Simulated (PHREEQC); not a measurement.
Predominance of Ca at 25 °C: total Ca 0.0001 mol/kgw, Cl 0.00014, in an inert sodium salt; pH is set by adding NaOH or an inert acid, and the ionic strength runs from 0.10 to 0.72 mol/kgw over the map. No CO2 enters from the air. The second axis is log10 of total P in mol/kgw; Ca is present as Ca, under 0.21 atm of O2. The run lets Portlandite, Hydroxyapatite precipitate or redissolve, and no other solid.  Each point names the form that holds most of the Ca.

All values are PHREEQC results (ion-association model, wateq4f.dat), not measurements.

```
log total P | pH from 1 to 13 in steps of 1
  -1.2 | 1  1  1  1  1  1  3  2  2  2  2  2  2
 -1.62 | 1  1  1  1  1  1  1  2  2  2  2  2  2
 -2.03 | 1  1  1  1  1  1  1  2  2  2  2  2  2
 -2.45 | 1  1  1  1  1  1  1  2  2  2  2  2  2
 -2.87 | 1  1  1  1  1  1  1  2  2  2  2  2  2
 -3.28 | 1  1  1  1  1  1  1  2  2  2  2  2  2
  -3.7 | 1  1  1  1  1  1  1  1  2  2  2  2  2
 -4.12 | 1  1  1  1  1  1  1  1  2  2  2  2  2
 -4.53 | 1  1  1  1  1  1  1  1  1  1  1  2  2
 -4.95 | 1  1  1  1  1  1  1  1  1  1  1  1  1
 -5.37 | 1  1  1  1  1  1  1  1  1  1  1  1  1
 -5.78 | 1  1  1  1  1  1  1  1  1  1  1  1  1
  -6.2 | 1  1  1  1  1  1  1  1  1  1  1  1  1
```

Key: 1 = Ca+2, 2 = Hydroxyapatite (solid), 3 = CaHPO4 (aq).

Phases and species missing from the database can't appear, and slow reactions may keep a real system off this map. H3PO4, which wateq4f.dat lacks, is added to it with the constant of phreeqc.dat.
